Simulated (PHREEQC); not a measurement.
PHREEQC input (ion-association model, phreeqc.dat):

```
SOLUTION 1
  temp 5
  units mol/kgw
  pH 7 charge
  Cl 0.164
  Cu(2) 0.082
  B 0.00068
  F 0.00272
  S(6) 0.0032
  Na 0.0064
END
```

Output (species under 1e-12 mol/kgw left out):

```
Initial solution 1.

-----------------------------Solution composition------------------------------

	Elements           Molality       Moles

	B                 6.800e-04   6.800e-04
	Cl                1.640e-01   1.640e-01
	Cu(2)             8.200e-02   8.200e-02
	F                 2.720e-03   2.720e-03
	Na                6.400e-03   6.400e-03
	S(6)              3.200e-03   3.200e-03

----------------------------Description of solution----------------------------

                                       pH  =   2.928      Charge balance
                                       pe  =   4.000
    Specific Conductance (µS/cm,   5°C)  = 9064
                        Density (g/cm³)  =   1.01064
                               Volume (L)  =   1.00092
                        Activity of water  =   0.996
                 Ionic strength (mol/kgw)  =   2.419e-01
                       Mass of water (kg)  =   1.000e+00
                 Total alkalinity (eq/kg)  =  -2.720e-03
                       Temperature (°C)  =   5.00
                  Electrical balance (eq)  =  -1.907e-12
 Percent error, 100*(Cat-|An|)/(Cat+|An|)  =  -0.00
                               Iterations  =   9
                                  Total H  = 1.110165e+02
                                  Total O  = 5.552073e+01

----------------------------Distribution of species----------------------------

                                               Log       Log       Log    mole V
   Species          Molality    Activity  Molality  Activity     Gamma  cm³/mol

   H+              1.485e-03   1.181e-03    -2.828    -2.928    -0.100      0.00
   OH-             2.250e-12   1.571e-12   -11.648   -11.804    -0.156     -4.89
   H2O             5.551e+01   9.957e-01     1.744    -0.002     0.000     18.02
B             6.800e-04
   H3BO3           5.517e-04   5.833e-04    -3.258    -3.234     0.024     37.15
   BF4-            8.688e-05   6.484e-05    -4.061    -4.188    -0.127     (0)
   BF3OH-          2.404e-05   1.794e-05    -4.619    -4.746    -0.127     (0)
   BF2(OH)2-       1.718e-05   1.282e-05    -4.765    -4.892    -0.127     (0)
   BF(OH)3-        1.807e-07   1.349e-07    -6.743    -6.870    -0.127     (0)
   H2BO3-          2.575e-10   1.922e-10    -9.589    -9.716    -0.127     (0)
Cl            1.640e-01
   Cl-             1.601e-01   1.134e-01    -0.796    -0.945    -0.150     17.34
   CuCl+           3.656e-03   2.599e-03    -2.437    -2.585    -0.148      8.30
   CuCl2           1.187e-04   1.256e-04    -3.925    -3.901     0.024     -1.33
   CuCl3-          4.862e-08   3.456e-08    -7.313    -7.461    -0.148     (0)
   CuCl4-2         4.149e-11   1.196e-11   -10.382   -10.922    -0.540     (0)
Cu(2)         8.200e-02
   Cu+2            7.619e-02   2.431e-02    -1.118    -1.614    -0.496    -25.85
   CuCl+           3.656e-03   2.599e-03    -2.437    -2.585    -0.148      8.30
   CuSO4           1.677e-03   1.773e-03    -2.776    -2.751     0.024      9.62
   CuF+            3.541e-04   2.643e-04    -3.451    -3.578    -0.127     (0)
   CuCl2           1.187e-04   1.256e-04    -3.925    -3.901     0.024     -1.33
   CuOH+           2.884e-07   2.050e-07    -6.540    -6.688    -0.148     (0)
   CuCl3-          4.862e-08   3.456e-08    -7.313    -7.461    -0.148     (0)
   Cu2(OH)2+2      7.055e-09   2.189e-09    -8.152    -8.660    -0.508     (0)
   Cu(OH)2         3.415e-10   3.611e-10    -9.467    -9.442     0.024     (0)
   CuCl4-2         4.149e-11   1.196e-11   -10.382   -10.922    -0.540     (0)
F             2.720e-03
   F-              1.041e-03   7.271e-04    -2.983    -3.138    -0.156     -1.57
   HF              8.634e-04   9.128e-04    -3.064    -3.040     0.024     11.23
   CuF+            3.541e-04   2.643e-04    -3.451    -3.578    -0.127     (0)
   BF4-            8.688e-05   6.484e-05    -4.061    -4.188    -0.127     (0)
   BF3OH-          2.404e-05   1.794e-05    -4.619    -4.746    -0.127     (0)
   BF2(OH)2-       1.718e-05   1.282e-05    -4.765    -4.892    -0.127     (0)
   HF2-            2.771e-06   2.068e-06    -5.557    -5.684    -0.127     20.94
   NaF             1.885e-06   1.993e-06    -5.725    -5.700     0.024      6.22
   BF(OH)3-        1.807e-07   1.349e-07    -6.743    -6.870    -0.127     (0)
Na            6.400e-03
   Na+             6.386e-03   4.765e-03    -2.195    -2.322    -0.127     -2.25
   NaSO4-          1.165e-05   8.632e-06    -4.933    -5.064    -0.130     17.82
   NaF             1.885e-06   1.993e-06    -5.725    -5.700     0.024      6.22
S(6)          3.200e-03
   CuSO4           1.677e-03   1.773e-03    -2.776    -2.751     0.024      9.62
   SO4-2           1.469e-03   4.141e-04    -2.833    -3.383    -0.550     11.73
   HSO4-           4.282e-05   3.196e-05    -4.368    -4.495    -0.127     38.56
   NaSO4-          1.165e-05   8.632e-06    -4.933    -5.064    -0.130     17.82

------------------------------Saturation indices-------------------------------

  Phase               SI** log IAP   log K(278 K,   1 atm)

  H2(g)           -13.88    -16.91   -3.03  H2
  H2O(g)           -2.06     -0.00    2.06  H2O
  Halite           -4.82     -3.27    1.55  NaCl
  O2(g)           -62.76    -65.48   -2.71  O2

**For a gas, SI = log10(fugacity). Fugacity = pressure * phi / 1 atm.
  For ideal gases, phi = 1.
```

No solid was allowed to form. Constants without temperature data keep their 25 °C values here. Real BF4- forms and hydrolyses slowly; the run takes it at equilibrium. Rows of some solids may be left out of the saturation table. The pe isn't typed and stays at its default of 4, so the indices of metals, sulfur and redox gases mean little. Solids whose constants lack an enthalpy keep their 25 °C log K in the table.
